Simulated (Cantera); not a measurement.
An adiabatic, constant-volume homogeneous reactor starts with CH4 : C2H6 : O2 : N2 = 1 : 0.065 : 4.74 : 17.8 (molar parts), equivalence ratio 0.47, at 1625 K and 19.7 atm.

Model: GRI-Mech 3.0 (53 species, 325 reactions), integrated in Cantera. The pressure lies above the range GRI-Mech 3.0 was tuned for (to about 10 atm).

x: mole fraction; the columns are a selection and need not sum to one.

```tsv
t (s)	T (K)	P (bar)	x CH4	x C2H6	x O2	x O	x H2O2	x CH2CO	x HCO
5.00e-6	1628	20.0	0.0414	0.00250	0.200	2.89e-6	3.00e-6	2.09e-6	___
1.25e-5	1789	22.2	0.0265	0.00102	0.182	4.88e-5	2.87e-5	0.000433	___
3.13e-5	2753	34.1	<1e-12	<1e-12	0.103	0.00250	1.88e-6	<1e-12	3.54e-9
7.83e-5	2747	34.0	<1e-12	<1e-12	0.102	0.00241	1.84e-6	<1e-12	3.39e-9
0.000196	2734	33.9	<1e-12	<1e-12	0.0991	0.00227	1.78e-6	<1e-12	___
0.000490	2719	33.7	<1e-12	<1e-12	0.0957	0.00210	1.70e-6	<1e-12	2.80e-9
0.00122	2711	33.6	<1e-12	<1e-12	0.0940	0.00201	1.66e-6	<1e-12	2.65e-9
0.00306	2710	33.6	<1e-12	<1e-12	0.0938	0.00201	1.66e-6	<1e-12	2.64e-9
0.00766	2710	33.6	<1e-12	<1e-12	0.0938	0.00201	1.66e-6	<1e-12	2.64e-9
0.0192	2710	33.6	<1e-12	<1e-12	0.0938	0.00201	1.66e-6	<1e-12	2.64e-9
0.0479	2710	33.6	<1e-12	<1e-12	0.0938	0.00201	1.66e-6	<1e-12	2.64e-9
0.120	2710	33.6	<1e-12	<1e-12	0.0938	0.00201	1.66e-6	<1e-12	2.64e-9
0.300	2710	33.6	<1e-12	<1e-12	0.0938	0.00201	1.66e-6	<1e-12	2.64e-9
```

### Question
Some entries are withheld; supply them.

### Answer

- 5.00e-6, x HCO: 1.04e-7
- 1.25e-5, x HCO: 9.57e-6
- 0.000196, x HCO: 3.11e-9
